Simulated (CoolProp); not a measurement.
R1234ze(E) at 370.06 K and 1.35 MPa flows at 0.21 m/s in a round tube of 6 mm bore and 15 µm roughness, fully developed (64/Re and Nu = 3.66 if laminar; Colebrook and Gnielinski if turbulent). Each further row changes one setting.

Computed with CoolProp (reference Helmholtz-energy equation of state, Thol 2016).

```tsv
case	Reynolds number	Darcy friction factor	pressure drop (Pa/m)	heat-transfer coefficient (W/(m² K))	mass flow (kg/h)
as stated	4830	0.0404	8.91	61.7	1.28
velocity 0.42 m/s	9650	0.0347	30.6	119	2.56
diameter 12 mm	9650	0.0330	3.63	56.5	5.12
```

Viscosity comes from a separate model (Bell 2016), an estimate that may be off by 10 % or more. Thermal conductivity comes from a separate model (Perkins 2011).
